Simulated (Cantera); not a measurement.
Cantera with NASA thermochemical tables; ideal gases at 1 bar, condensed phases pure. Values are per mole of reaction as written; species without (g) are pure solids or liquids, kept so even where they would boil at 1 bar.

Sr + O(g) → SrO

| T (K) | ΔH° (kJ) | ΔS° (J/K) | ΔG° (kJ) | log10 K | condensed phases |
|---|---|---|---|---|---|
| 673 | -841.2 | -160.7 | -733.0 | 56.89 | Sr(s), SrO(s) |
| 773 | … | … | … | … | Sr(s), SrO(s) |
| 873 | -841.5 | -161.1 | -700.9 | 41.93 | Sr(s), SrO(s) |
| 973 | … | … | … | … | Sr(s), SrO(s) |
| 1073 | -848.8 | -168.0 | -668.5 | 32.54 | Sr(l), SrO(s) |
| 1173 | -848.9 | -168.1 | -651.7 | 29.02 | Sr(l), SrO(s) |
| 1273 | -848.9 | -168.1 | -634.9 | 26.05 | Sr(l), SrO(s) |

### Question
What belongs in the gaps?

### Answer

- 773, ΔH° (kJ): -841.0
- 773, ΔS° (J/K): -160.4
- 773, ΔG° (kJ): -716.9
- 773, log10 K: 48.45
- 973, ΔH° (kJ): -841.1
- 973, ΔS° (J/K): -160.6
- 973, ΔG° (kJ): -684.8
- 973, log10 K: 36.76
